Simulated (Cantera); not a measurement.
Input: 1 mol CHF3, 0.14 mol Si, at 0.260 bar.

Cantera equilibrium calculation (NASA polynomials, part measured and part estimated; ideal gas, pure solids and liquids). Candidate condensed phases: C, C6H6, C7H8, C8H18, Si, SiC; 113 gas species. Gases not in the tables: C2F6 and larger saturated fluorocarbons. Equilibrium is a limit: real reactors are often held back by kinetics, nucleation or transport. All values below are at 1648 K.

Base state: HF 0.667, CF4 0.240, SiF4 0.0933, CF2 0.000305, CF3 7.69e-5, F 3.71e-5, CHF3 1.00e-5 (mole fractions); condensed: C(graphite).

### Question
What changes in the equilibrium state with this change: 0.0085 mol Cl2 added?

### Answer
| species | before | after |
|---|---|---|
| HF | 0.667 | 0.656 |
| CF4 | 0.240 | 0.240 |
| SiF4 | 0.0933 | 0.0928 |
| HCl | 0 | 0.00647 |
| Cl | 0 | 0.00395 |
| CClF3 | 0 | 0.000463 |
| Cl2 | 0 | 0.000193 |
| CHF3 | 1.00e-5 | 9.87e-6 |
| CF3 | 7.69e-5 | 7.68e-5 |
| C(graphite), mol | 0.640 | 0.637 |
